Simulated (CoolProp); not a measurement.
Vapour-liquid equilibrium of R125 (1) + CF3OCH3 (HFE-143m) (2) at 0.947 MPa; x and y are mole fractions of (1).

Values from CoolProp's multi-fluid Helmholtz-energy mixture model, Lemmon 2005 and Akasaka 2012; pair parameters Bell 2016.

Problem. Give the bubble temperature and the first vapour's composition at x = 0.2, 0.35, 0.725. Is there an azeotrope?

Solution. x = 0.2: 308.6 K, y = 0.317; x = 0.35: 303.2 K, y = 0.508; x = 0.725: 291.6 K, y = 0.843. No azeotrope shows between x = 0.05 and 0.95.

Pair parameters are fitted to limited data, so mixtures are less certain than the pure fluids.
